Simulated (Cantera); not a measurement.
An adiabatic, constant-volume homogeneous reactor starts with 14.4 % CH4, 18.0 % O2, 67.6 % N2, equivalence ratio 1.6, at 1475 K and 0.987 atm.

Detailed kinetics in Cantera: GRI-Mech 3.0 (53 species, 325 reactions).

One state of this run: T (K) = 1503; P (bar) = 1.02; x CH4 = 0.138; x O2 = 0.176; x NO = 4.16e-12; x CH3 = 0.000442; x CO = 0.00124; x H2O2 = 3.17e-6; x CH2O = 0.00176. x: mole fraction; the columns are a selection and need not sum to one.

Which value of t (s) does it belong to?
(A) 7.29e-6
(B) 9.67e-5
(C) 0.00468
(D) 0.00128

D, 0.00128
